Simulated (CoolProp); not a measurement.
A simple Rankine cycle with diethyl ether: condensing at 324.15 K, boiler at 2.64 MPa, turbine inlet 547 K, turbine efficiency 0.6, pump efficiency 0.8, no recuperator. Each further row changes one setting.

The numbers come from the reference Helmholtz-energy equation of state, Thol 2014 in CoolProp.

| case | thermal efficiency (%) | net work (kJ/kg) | heat in (kJ/kg) | turbine exit temperature (K) | volume ratio over the turbine |
|---|---|---|---|---|---|
| as stated | 10.6 | [?] | 770 | [?] | 15.8 |
| condensing temperature 316.15 K | [?] | 89.9 | 790 | [?] | 20.3 |
| boiler pressure 1.85 MPa | 9.5 | [?] | [?] | 504.3 | 10.7 |
| turbine efficiency 0.5 | 8.8 | [?] | 770 | [?] | 16.0 |

**Question.** Fill in the missing entries.

**Answer.** 
- as stated, net work (kJ/kg): 81.9
- as stated, turbine exit temperature (K): 495.1
- condensing temperature 316.15 K, thermal efficiency (%): 11.4
- condensing temperature 316.15 K, turbine exit temperature (K): 491.2
- boiler pressure 1.85 MPa, net work (kJ/kg): 74.3
- boiler pressure 1.85 MPa, heat in (kJ/kg): 784
- turbine efficiency 0.5, net work (kJ/kg): 67.5
- turbine efficiency 0.5, turbine exit temperature (K): 501.5
